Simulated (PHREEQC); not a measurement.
2 g of hydrous ferric oxide (600 m²/g; 0.2 weak and 0.005 strong sites per Fe, Dzombak-Morel constants, diffuse double layer) in 1 kg of water with 0.001 mol/kgw of an inert sodium salt and 0.0078 mol NaAsO2 and 2.3e-05 mol PbCl2, at 25 °C; the pH is set by adding NaOH or the inert anion's acid. No oxygen is let in. The system is closed to CO2. No solid was allowed to form.

All values are PHREEQC results (ion-association model, wateq4f.dat), not measurements.

Predict surface charge σ (C/m²) at pH = 3.5, 4, 5, 6, 8.5.


```
pH   surface charge σ (C/m²)
---  -----------------------
3.5                    0.044
4                      0.031
5                      0.016
6                      0.009
8.5                    0.000
```

Species that the database lacks are ignored. The oxide is taken as insoluble; below pH 4 it would dissolve.
